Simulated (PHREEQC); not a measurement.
A made-up water analysis in mmol/kgw, 60 °C, pH 7.85, pe 0.5: Na 1540; K 3.66; Ca 4.69; Mg 8.68; Cl 502; S(6) 12.9; Alkalinity (meq/kgw) 0.116; Br 0.497; Si 0.323; Sr 1.53.

Cl is adjusted to close the charge balance.
Valence states are taken as typed.

Model: ion-association model, wateq4f.dat, run in PHREEQC.

The ionic strength is 1.58 mol/kgw. The activity of water is 0.947.

| species | molality | activity | log γ |
|---|---|---|---|
| Cl- | 1.55 | 0.862 | -0.254 |
| Na+ | 1.53 | 1.12 | -0.137 |
| Mg+2 | 0.00811 | 0.00249 | -0.512 |
| NaSO4- | 0.00675 | 0.00416 | -0.210 |
| SO4-2 | 0.00541 | 0.000609 | -0.949 |
| Ca+2 | 0.00457 | 0.00109 | -0.624 |

This is a speciation only: nothing precipitates in the calculation. Saturation is exceeded, for instance for Celestite, Quartz (slow to form); the values hold only as long as no solid forms. Caution: at this ionic strength the ion-association model is outside its range; a Pitzer model would be the better tool where its parameters exist. Species that the database lacks are ignored. Away from 25 °C the constants follow the database's enthalpies or fits; those with neither stay at their 25 °C values.
